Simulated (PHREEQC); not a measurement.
PHREEQC input (ion-association model, wateq4f.dat):

```
SOLUTION 1
  temp 25
  units mol/kgw
  pH 7 charge
  Cl 0.038
  Zn 0.019
  Na 9.6e-05
  S(6) 3.9e-05
  Fe(2) 3.9e-05
END
```

Output (species under 1e-12 mol/kgw left out):

```
Initial solution 1.

-----------------------------Solution composition------------------------------

	Elements           Molality       Moles

	Cl                3.800e-02   3.800e-02
	Fe(2)             3.900e-05   3.900e-05
	Na                9.600e-05   9.600e-05
	S(6)              3.900e-05   3.900e-05
	Zn                1.900e-02   1.900e-02

----------------------------Description of solution----------------------------

                                       pH  =   6.668      Charge balance
                                       pe  =   4.000
                        Activity of water  =   0.999
                 Ionic strength (mol/kgw)  =   5.520e-02
                       Mass of water (kg)  =   1.000e+00
                 Total alkalinity (eq/kg)  =   9.600e-05
                       Temperature (°C)  =  25.00
                  Electrical balance (eq)  =   2.413e-11
 Percent error, 100*(Cat-|An|)/(Cat+|An|)  =   0.00
                               Iterations  =   4
                                  Total H  = 1.110125e+02
                                  Total O  = 5.550647e+01

----------------------------Distribution of species----------------------------

                                               Log       Log       Log    mole V
   Species          Molality    Activity  Molality  Activity     Gamma  cm³/mol

   H+              2.526e-07   2.147e-07    -6.598    -6.668    -0.071      0.00
   OH-             5.789e-08   4.659e-08    -7.237    -7.332    -0.094     (0)
   H2O             5.551e+01   9.990e-01     1.744    -0.000     0.000     18.07
Cl            3.800e-02
   Cl-             3.707e-02   2.989e-02    -1.431    -1.524    -0.094     (0)
   ZnCl+           8.421e-04   6.820e-04    -3.075    -3.166    -0.092     (0)
   ZnOHCl          3.855e-05   3.905e-05    -4.414    -4.408     0.006     (0)
   ZnCl2           2.108e-05   2.135e-05    -4.676    -4.671     0.006     (0)
   FeCl+           9.008e-07   7.382e-07    -6.045    -6.132    -0.086     (0)
   ZnCl3-          8.840e-07   7.160e-07    -6.054    -6.145    -0.092     (0)
   ZnCl4-2         2.378e-08   1.073e-08    -7.624    -7.970    -0.346     (0)
Fe(2)         3.900e-05
   Fe+2            3.804e-05   1.789e-05    -4.420    -4.747    -0.328     (0)
   FeCl+           9.008e-07   7.382e-07    -6.045    -6.132    -0.086     (0)
   FeOH+           3.213e-08   2.633e-08    -7.493    -7.580    -0.086     (0)
   FeSO4           2.920e-08   2.958e-08    -7.535    -7.529     0.006     (0)
   Fe(OH)2         1.030e-12   1.043e-12   -11.987   -11.982     0.006     (0)
Na            9.600e-05
   Na+             9.600e-05   7.849e-05    -4.018    -4.105    -0.087     (0)
   NaSO4-          4.443e-09   3.657e-09    -8.352    -8.437    -0.085     (0)
S(6)          3.900e-05
   SO4-2           2.072e-05   9.296e-06    -4.684    -5.032    -0.348     (0)
   ZnSO4           1.824e-05   1.847e-05    -4.739    -4.733     0.006     (0)
   FeSO4           2.920e-08   2.958e-08    -7.535    -7.529     0.006     (0)
   NaSO4-          4.443e-09   3.657e-09    -8.352    -8.437    -0.085     (0)
   Zn(SO4)2-2      3.157e-09   1.396e-09    -8.501    -8.855    -0.354     (0)
   HSO4-           2.381e-10   1.940e-10    -9.623    -9.712    -0.089     (0)
Zn            1.900e-02
   Zn+2            1.802e-02   8.477e-03    -1.744    -2.072    -0.328     (0)
   ZnCl+           8.421e-04   6.820e-04    -3.075    -3.166    -0.092     (0)
   ZnOH+           5.304e-05   4.326e-05    -4.275    -4.364    -0.089     (0)
   ZnOHCl          3.855e-05   3.905e-05    -4.414    -4.408     0.006     (0)
   ZnCl2           2.108e-05   2.135e-05    -4.676    -4.671     0.006     (0)
   ZnSO4           1.824e-05   1.847e-05    -4.739    -4.733     0.006     (0)
   Zn(OH)2         2.282e-06   2.311e-06    -5.642    -5.636     0.006     (0)
   ZnCl3-          8.840e-07   7.160e-07    -6.054    -6.145    -0.092     (0)
   ZnCl4-2         2.378e-08   1.073e-08    -7.624    -7.970    -0.346     (0)
   Zn(SO4)2-2      3.157e-09   1.396e-09    -8.501    -8.855    -0.354     (0)
   Zn(OH)3-        4.171e-11   3.401e-11   -10.380   -10.468    -0.089     (0)

------------------------------Saturation indices-------------------------------

  Phase               SI** log IAP   log K(298 K,   1 atm)

  Bianchite        -5.34     -7.11   -1.76  ZnSO4:6H2O
  Goslarite        -5.15     -7.11   -1.96  ZnSO4:7H2O
  H2(g)           -21.34    -24.49   -3.15  H2
  H2O(g)           -1.51     -0.00    1.51  H2O
  Halite           -7.21     -5.63    1.58  NaCl
  Melanterite      -7.57     -9.78   -2.21  FeSO4:7H2O
  Mirabilite      -12.13    -13.25   -1.11  Na2SO4:10H2O
  O2(g)           -40.52    -43.41   -2.89  O2
  Thenardite      -13.06    -13.24   -0.18  Na2SO4
  Zincite(c)        0.12     11.26   11.14  ZnO
  Zincosite       -10.11     -7.10    3.01  ZnSO4
  Zn(OH)2-a        -1.19     11.26   12.45  Zn(OH)2
  Zn(OH)2-b        -0.49     11.26   11.75  Zn(OH)2
  Zn(OH)2-c        -0.94     11.26   12.20  Zn(OH)2
  Zn(OH)2-e        -0.24     11.26   11.50  Zn(OH)2
  Zn(OH)2-g        -0.45     11.26   11.71  Zn(OH)2
  Zn2(OH)2SO4      -3.34      4.16    7.50  Zn2(OH)2SO4
  Zn2(OH)3Cl       -0.86     14.34   15.20  Zn2(OH)3Cl
  Zn3O(SO4)2      -21.96     -2.94   19.02  ZnO:2ZnSO4
  Zn4(OH)6SO4      -1.71     26.69   28.40  Zn4(OH)6SO4
  Zn5(OH)8Cl2       1.43     39.93   38.50  Zn5(OH)8Cl2
  ZnCl2           -12.15     -5.12    7.03  ZnCl2
  ZnMetal         -35.83    -10.07   25.76  Zn
  ZnO(a)           -0.05     11.26   11.31  ZnO
  ZnSO4:H2O        -6.53     -7.10   -0.57  ZnSO4:H2O

**For a gas, SI = log10(fugacity). Fugacity = pressure * phi / 1 atm.
  For ideal gases, phi = 1.
```

No solid was allowed to form. Saturation is exceeded, for instance for Zn5(OH)8Cl2, Zincite(c) (slow to form); the values hold only as long as no solid forms. Species that the database lacks are ignored. Rows of some solids may be left out of the saturation table. The pe isn't typed and stays at its default of 4, so the indices of metals, sulfur and redox gases mean little.
